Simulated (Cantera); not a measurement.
## Si + HBr + H2 (silicon etching in halogen gases)

Input: 1 mol Si, 4.9 mol HBr, 0.55 mol H2, at 1.33 mbar.

These are equilibrium values from Cantera (NASA tables, ideal gas, pure condensed phases), not measurements of a reactor. Candidate condensed phases: Br2, Si; 19 gas species. The tables' values for SiBr3, SiBr are old estimates; treat these amounts as uncertain. Equilibrium is a limit: real reactors are often held back by kinetics, nucleation or transport.

```csv
T (K),log p HBr,log p H2,log p SiBr2,log p SiBr4,log p Br,log p SiBr3
1150,-3.33,-3.23,-4.00,-3.80,-6.10,-4.88
1200,-3.27,-3.28,-3.84,-3.97,-5.72,-4.83
1250,-3.22,-3.33,-3.75,-4.21,-5.38,-4.84
1300,-3.19,-3.37,-3.69,-4.50,-5.08,-4.90
1350,-3.18,-3.39,-3.65,-4.83,-4.83,-5.00
1400,-3.18,-3.40,-3.64,-5.18,-4.61,-5.13
1450,-3.18,-3.40,-3.63,-5.54,-4.42,-5.26
1500,-3.20,-3.39,-3.63,-5.89,-4.25,-5.40
1550,-3.22,-3.39,-3.63,-6.24,-4.10,-5.54
1600,-3.24,-3.38,-3.63,-6.59,-3.97,-5.68
```
log p: log10 of the partial pressure in bar; nothing condenses.

From 1150 K to 1600 K nothing is condensed. The main Si-bearing gas is SiBr4 at 1150 K and SiBr2 at 1600 K.
